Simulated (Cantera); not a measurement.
Source: NASA polynomial tables (part measured, part estimated), evaluated in Cantera. Values are per mole of reaction as written; species without (g) are pure solids or liquids, kept so even where they would boil at 1 bar.

4 NO(g) + 4 Si ⇌ 2 Si2N2O + O2(g)

```tsv
T (K)	ΔH° (kJ)	ΔS° (J/K)	ΔG° (kJ)	log10 K	condensed phases
550	-2260.2	-623.3	-1917.4	182.10	Si(s), Si2N2O(s)
700	-2256.2	-616.8	-1824.4	136.14	Si(s), Si2N2O(s)
850	?	?	?	?	Si(s), Si2N2O(s)
1000	-2247.8	-606.8	-1641.0	85.71	Si(s), Si2N2O(s)
1150	-2243.2	-602.5	-1550.3	70.42	Si(s), Si2N2O(s)
1300	-2238.4	-598.6	-1460.2	58.67	Si(s), Si2N2O(s)
1450	?	?	?	?	Si(s), Si2N2O(s)
1600	-2228.2	-591.5	-1281.7	41.84	Si(s), Si2N2O(s)
1750	-2423.2	-706.9	-1186.1	35.40	Si(l), Si2N2O(s)
```

Question: Some entries are withheld; supply them.

Answer: 
- 850, ΔH° (kJ): -2251.9
- 850, ΔS° (J/K): -611.3
- 850, ΔG° (kJ): -1732.3
- 850, log10 K: 106.45
- 1450, ΔH° (kJ): -2233.4
- 1450, ΔS° (J/K): -594.9
- 1450, ΔG° (kJ): -1370.7
- 1450, log10 K: 49.38
